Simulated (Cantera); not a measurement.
# Dilute partial oxidation

An isothermal, constant-pressure homogeneous reactor starts with 1.40 % C2H6, 5.14 % O2, 93.5 % N2, equivalence ratio 0.95, at 975 K and 0.592 atm.

Cantera simulation using GRI-Mech 3.0 (53 species, 325 reactions); the numbers are that mechanism's predictions, not measurements. Below about 1000 K GRI-Mech 3.0 lacks low-temperature oxidation paths. The temperature is held fixed by assumption; the heat of reaction is taken as removed at once.

| t (s) | x C2H6 | x O2 | x CH2 | x C2H | x N2O | x NO |
|---|---|---|---|---|---|---|
| 6.00e-6 | 0.0140 | 0.0514 | <1e-12 | <1e-12 | <1e-12 | <1e-12 |
| 2.51e-5 | 0.0140 | 0.0514 | <1e-12 | <1e-12 | <1e-12 | <1e-12 |
| 0.000105 | 0.0140 | 0.0514 | <1e-12 | <1e-12 | <1e-12 | <1e-12 |
| 0.000441 | 0.0140 | 0.0514 | <1e-12 | <1e-12 | <1e-12 | <1e-12 |
| 0.00185 | 0.0140 | 0.0514 | <1e-12 | <1e-12 | <1e-12 | <1e-12 |
| 0.00775 | 0.0140 | 0.0514 | <1e-12 | <1e-12 | <1e-12 | <1e-12 |
| 0.0325 | 0.0140 | 0.0514 | <1e-12 | <1e-12 | <1e-12 | <1e-12 |
| 0.136 | 0.0140 | 0.0514 | <1e-12 | <1e-12 | 4.96e-12 | <1e-12 |
| 0.570 | 0.0140 | 0.0514 | <1e-12 | <1e-12 | 6.60e-11 | <1e-12 |
| 2.39 | 0.0121 | 0.0504 | <1e-12 | <1e-12 | 1.01e-9 | <1e-12 |
| 10.0 | <1e-12 | 0.00234 | <1e-12 | <1e-12 | 1.04e-7 | 1.06e-8 |
x: mole fraction; the columns are a selection and need not sum to one.

Equilibrium at this temperature and pressure: C2H6 <1e-12, O2 0.00232, CH2 <1e-12, C2H <1e-12, N2O 1.92e-10, NO 2.71e-6 (gas phase only).
